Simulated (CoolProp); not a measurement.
CF3OCH3 (HFE-143m) at several states: density (kg/m³) from the reference equation and from simpler models built on Tc = 377.9 K, pc = 36.45 bar, ω = 0.289; each cubic takes its own stable root.

Values from CoolProp's reference Helmholtz-energy equation of state, Akasaka 2012.

```
T (K)  p (bar)   phase  reference
-----  -------  ------  ---------
394.7     1.59     gas      4.915
398.8     30.1     gas      130.0
396.9     18.9     gas      69.71
245.4    0.196     gas     0.9708
352       1.43     gas      4.983
253.5     6.35  liquid       1227
```

Q: How far does each simpler model (Redlich-Kwong, Soave-Redlich-Kwong) lie from the reference over these 6 states: mean and median of the absolute difference, and the worst?

A: 
- Redlich-Kwong: mean 3.7 %, median 0.7 %, worst -19.2 % at 253.5 K and 6.35 bar
- Soave-Redlich-Kwong: mean 3.5 %, median 1.0 %, worst -15.7 % at 253.5 K and 6.35 bar
